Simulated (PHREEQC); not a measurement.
0.04 mol of Quartz (SiO2) reacts with 1 kg of water holding 0.014 mol CO2 at 25 °C by the database's rate law, with 2.9 m² per mol, salt factor 1. Oxygen is held at 0.21 atm. CO2 is held at log p = -0.5 (atm). Nothing may precipitate in this run.

The numbers come from PHREEQC with the ion-association model, phreeqc.dat.

| time (s) | pH | dissolved Si (mol/kgw) | SI of Quartz |
|---|---|---|---|
| 30000 | 4.16 | 7.07e-11 | -6.17 |
| 47500 | 4.16 | 1.12e-10 | -5.97 |
| 75400 | 4.16 | 1.78e-10 | -5.77 |
| 119000 | 4.16 | 2.81e-10 | -5.57 |
| 189000 | 4.16 | 4.46e-10 | -5.37 |
| 300000 | 4.16 | 7.07e-10 | -5.17 |
| 475000 | 4.16 | 1.12e-9 | -4.97 |
| 754000 | 4.16 | 1.78e-9 | -4.77 |
| 1190000 | 4.16 | 2.81e-9 | -4.57 |
| 1890000 | 4.16 | 4.46e-9 | -4.37 |
| 3000000 | 4.16 | 7.07e-9 | -4.17 |
| 4750000 | 4.16 | 1.12e-8 | -3.97 |
| 7540000 | 4.16 | 1.78e-8 | -3.77 |
| 1.19e7 | 4.16 | 2.80e-8 | -3.57 |
| 1.89e7 | 4.16 | 4.45e-8 | -3.37 |
| 3.00e7 | 4.16 | 7.07e-8 | -3.17 |

Species that the database lacks are ignored.
